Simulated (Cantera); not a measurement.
Charge: 1 mol Si, 3.9 mol N₂O, 43 mol N₂.

Method: chemical equilibrium by Gibbs-energy minimisation in Cantera with the NASA 1993 tables (ideal gas, pure condensed phases). Candidate condensed phases: Si, SiO₂, Si₂N₂O, Si₃N₄; 16 gas species. The tables hold silica as quartz up to 1696 K and as liquid above; real silica turns to tridymite and cristobalite and melts near 1996 K. Rates play no part.

### Question
What condenses at these points (T in K, P in Pa): (1650, 3.6); (1625, 0.10); (1800, 170000); (1875, 0.10); (1800, 0.60)?

### Answer
| T (K) | P in Pa | condensed phases | Si condensed (%) |
|---|---|---|---|
| 1650 | 3.6 | SiO₂ | 99.8 |
| 1625 | 0.10 | SiO₂ | 85.0 |
| 1800 | 170000 | SiO₂ | 100.0 |
| 1875 | 0.10 | gas only | 0.0 |
| 1800 | 0.60 | gas only | 0.0 |
